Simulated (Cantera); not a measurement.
Feed: 1 mol Si, 0.0016 mol O₂, a varied amount of H₂, equilibrated at 100000 Pa.

These are equilibrium values from Cantera (NASA tables, ideal gas, pure condensed phases), not measurements of a reactor. Candidate condensed phases: H₂O, Si, SiO₂; 18 gas species. Mutual solubility and eutectic melting of coexisting phases are not modelled. The tables hold silica as quartz up to 1696 K and as liquid above; real silica turns to tridymite and cristobalite and melts near 1996 K. Equilibrium is a limit: real reactors are often held back by kinetics, nucleation or transport.

Stable condensed phases, one row left out:

```
T in °C \ n(H₂) in mol
          12  23  34  44  55  66  77  87  98 110
   1277    A   A   A   A   A   A   A   A   A   A
   1252    A   A   A   A   A   A   A   A   A   A
   1227    A   A   A   A   A   A   A   A   A   A
   1202    A   A   A   A   A   A   A   A   A   A
   1177    B   A   A   A   A   A   A   A   A   A
   1152    B   B   A   A   A   A   A   A   A   A
   1102    B   B   B   B   B   B   A   A   A   A
   1077    B   B   B   B   B   B   B   B   B   B
   1052    B   B   B   B   B   B   B   B   B   B
   1027    B   B   B   B   B   B   B   B   B   B
   1002    B   B   B   B   B   B   B   B   B   B
    977    B   B   B   B   B   B   B   B   B   B
```

A: Si; B: Si + SiO₂.

### Question
Give the row for 1127 °C.

### Answer
12: Si + SiO₂; 23: Si + SiO₂; 34: Si + SiO₂; 44: Si; 55: Si; 66: Si; 77: Si; 87: Si; 98: Si; 110: Si.
